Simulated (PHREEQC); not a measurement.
PHREEQC input (ion-association model, phreeqc.dat):

```
SOLUTION 1
  temp 10
  units mol/kgw
  pH 7 charge
  S(6) 0.00435
  Al 0.0029
  Cl 0.14009
  Cu(2) 0.07
  Na 9e-05
END
```

Output (species under 1e-10 mol/kgw left out):

```
Initial solution 1.

-----------------------------Solution composition------------------------------

	Elements           Molality       Moles

	Al                2.900e-03   2.900e-03
	Cl                1.401e-01   1.401e-01
	Cu(2)             7.000e-02   7.000e-02
	Na                9.000e-05   9.000e-05
	S(6)              4.350e-03   4.350e-03

----------------------------Description of solution----------------------------

                                       pH  =   4.239      Charge balance
                                       pe  =   4.000
    Specific Conductance (µS/cm,  10°C)  = 8860
                        Density (g/cm³)  =   1.00887
                               Volume (L)  =   1.00103
                        Activity of water  =   0.996
                 Ionic strength (mol/kgw)  =   2.130e-01
                       Mass of water (kg)  =   1.000e+00
                 Total alkalinity (eq/kg)  =  -4.702e-17
                       Temperature (°C)  =  10.00
                  Electrical balance (eq)  =  -1.357e-16
 Percent error, 100*(Cat-|An|)/(Cat+|An|)  =  -0.00
                               Iterations  =  12
                                  Total H  = 1.110126e+02
                                  Total O  = 5.552369e+01

----------------------------Distribution of species----------------------------

                                               Log       Log       Log    mole V
   Species          Molality    Activity  Molality  Activity     Gamma  cm³/mol

   H+              7.219e-05   5.767e-05    -4.141    -4.239    -0.098      0.00
   H2O             5.551e+01   9.964e-01     1.744    -0.002     0.000     18.02
Al            2.900e-03
   Al+3            2.268e-03   3.002e-04    -2.644    -3.523    -0.878    -39.93
   AlSO4+          5.625e-04   4.103e-04    -3.250    -3.387    -0.137     (0)
   AlOH+2          6.041e-05   1.880e-05    -4.219    -4.726    -0.507    -26.47
   Al(SO4)2-       8.769e-06   6.397e-06    -5.057    -5.194    -0.137     (0)
   Al(OH)2+        8.123e-07   6.067e-07    -6.090    -6.217    -0.127     (0)
   AlHSO4+2        6.019e-09   1.896e-09    -8.220    -8.722    -0.502     (0)
   Al(OH)3         4.324e-10   4.541e-10    -9.364    -9.343     0.021     (0)
Cl            1.401e-01
   Cl-             1.363e-01   9.762e-02    -0.865    -1.010    -0.145     17.73
   CuCl+           3.570e-03   2.566e-03    -2.447    -2.591    -0.143      6.00
   CuCl2           1.080e-04   1.134e-04    -3.967    -3.945     0.021      8.95
   CuCl3-          4.132e-08   2.970e-08    -7.384    -7.527    -0.143     (0)
Cu(2)         7.000e-02
   Cu+2            6.435e-02   2.117e-02    -1.191    -1.674    -0.483    -25.80
   CuCl+           3.570e-03   2.566e-03    -2.447    -2.591    -0.143      6.00
   CuSO4           1.957e-03   2.056e-03    -2.708    -2.687     0.021     10.72
   CuCl2           1.080e-04   1.134e-04    -3.967    -3.945     0.021      8.95
   CuOH+           5.088e-06   3.657e-06    -5.293    -5.437    -0.143     (0)
   Cu2(OH)2+2      3.872e-06   1.220e-06    -5.412    -5.914    -0.502     (0)
   Cu(OH)2         1.257e-07   1.320e-07    -6.901    -6.879     0.021     (0)
   CuCl3-          4.132e-08   2.970e-08    -7.384    -7.527    -0.143     (0)
Na            9.000e-05
   Na+             8.978e-05   6.735e-05    -4.047    -4.172    -0.125     -1.86
   NaSO4-          2.169e-07   1.620e-07    -6.664    -6.791    -0.127     17.69
S(6)          4.350e-03
   CuSO4           1.957e-03   2.056e-03    -2.708    -2.687     0.021     10.72
   SO4-2           1.810e-03   5.305e-04    -2.742    -3.275    -0.533     13.15
   AlSO4+          5.625e-04   4.103e-04    -3.250    -3.387    -0.137     (0)
   Al(SO4)2-       8.769e-06   6.397e-06    -5.057    -5.194    -0.137     (0)
   HSO4-           2.924e-06   2.191e-06    -5.534    -5.659    -0.125     39.24
   NaSO4-          2.169e-07   1.620e-07    -6.664    -6.791    -0.127     17.69
   AlHSO4+2        6.019e-09   1.896e-09    -8.220    -8.722    -0.502     (0)

------------------------------Saturation indices-------------------------------

  Phase               SI** log IAP   log K(283 K,   1 atm)

  Al(OH)3(a)       -2.64      9.19   11.83  Al(OH)3
  Gibbsite          0.19      9.19    9.00  Al(OH)3
  H2(g)           -16.50    -19.56   -3.05  H2
  H2O(g)           -1.91     -0.00    1.91  H2O
  Halite           -6.74     -5.18    1.56  NaCl
  O2(g)           -55.59    -58.36   -2.77  O2

**For a gas, SI = log10(fugacity). Fugacity = pressure * phi / 1 atm.
  For ideal gases, phi = 1.
```

This is a speciation only: nothing precipitates in the calculation. Saturation is exceeded, for instance for Gibbsite (slow to form); the values hold only as long as no solid forms. Species that the database lacks are ignored. Away from 25 °C the constants follow the database's enthalpies or fits; those with neither stay at their 25 °C values. Rows of some solids may be left out of the saturation table. The pe isn't typed and stays at its default of 4, so the indices of metals, sulfur and redox gases mean little. Solids whose constants lack an enthalpy keep their 25 °C log K in the table.
